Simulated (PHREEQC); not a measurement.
PHREEQC input (ion-association model, wateq4f.dat):

```
SOLUTION 1
  temp 5
  units mol/kgw
  pH 7 charge
  C(4) 0.002
  Na 0.002
  K 0.29
  Cl 0.00028
  Li 0.00028
END
```

Output (species under 1e-10 mol/kgw left out):

```
Initial solution 1.

-----------------------------Solution composition------------------------------

	Elements           Molality       Moles

	C(4)              2.000e-03   2.000e-03
	Cl                2.800e-04   2.800e-04
	K                 2.900e-01   2.900e-01
	Li                2.800e-04   2.800e-04
	Na                2.000e-03   2.000e-03

----------------------------Description of solution----------------------------

                                       pH  =  14.030      Charge balance
                                       pe  =   4.000
                        Activity of water  =   0.990
                 Ionic strength (mol/kgw)  =   2.943e-01
                       Mass of water (kg)  =   1.000e+00
                 Total alkalinity (eq/kg)  =   2.920e-01
                       Total CO2 (mol/kg)  =   2.000e-03
                       Temperature (°C)  =   5.00
                  Electrical balance (eq)  =  -5.052e-15
 Percent error, 100*(Cat-|An|)/(Cat+|An|)  =  -0.00
                               Iterations  =  11
                                  Total H  = 1.113004e+02
                                  Total O  = 5.580022e+01

----------------------------Distribution of species----------------------------

                                               Log       Log       Log    mole V
   Species          Molality    Activity  Molality  Activity     Gamma  cm³/mol

   OH-             2.880e-01   1.966e-01    -0.541    -0.706    -0.166     (0)
   H2O             5.551e+01   9.901e-01     1.744    -0.004     0.000     18.02
C(4)          2.000e-03
   CO3-2           1.993e-03   5.628e-04    -2.701    -3.250    -0.549     (0)
   NaCO3-          7.119e-06   5.190e-06    -5.148    -5.285    -0.137     (0)
   HCO3-           2.581e-07   1.882e-07    -6.588    -6.725    -0.137     (0)
   NaHCO3          1.444e-10   1.545e-10    -9.840    -9.811     0.029     (0)
Cl            2.800e-04
   Cl-             2.800e-04   1.931e-04    -3.553    -3.714    -0.161     (0)
K             2.900e-01
   K+              2.900e-01   2.000e-01    -0.538    -0.699    -0.161     (0)
Li            2.800e-04
   Li+             2.800e-04   2.075e-04    -3.553    -3.683    -0.130     (0)
Na            2.000e-03
   Na+             1.993e-03   1.460e-03    -2.701    -2.836    -0.135     (0)
   NaCO3-          7.119e-06   5.190e-06    -5.148    -5.285    -0.137     (0)
   NaHCO3          1.444e-10   1.545e-10    -9.840    -9.811     0.029     (0)

------------------------------Saturation indices-------------------------------

  Phase               SI** log IAP   log K(278 K,   1 atm)

  CO2(g)          -13.04    -14.24   -1.19  CO2
  H2(g)           -36.06    -39.12   -3.06  H2
  H2O(g)           -2.07     -0.00    2.06  H2O
  Halite           -8.08     -6.55    1.53  NaCl
  Nahcolite        -8.82     -9.56   -0.74  NaHCO3
  Natron           -6.82     -8.96   -2.14  Na2CO3:10H2O
  O2(g)           -18.36    -21.07   -2.71  O2
  Thermonatrite    -9.20     -8.93    0.27  Na2CO3:H2O
  Trona           -18.64    -18.49    0.15  NaHCO3:Na2CO3:2H2O

**For a gas, SI = log10(fugacity). Fugacity = pressure * phi / 1 atm.
  For ideal gases, phi = 1.
```

Precipitation was switched off in this run. Constants without temperature data keep their 25 °C values here. Rows of some solids may be left out of the saturation table. The pe isn't typed and stays at its default of 4, so the indices of metals, sulfur and redox gases mean little. Solids whose constants lack an enthalpy keep their 25 °C log K in the table.
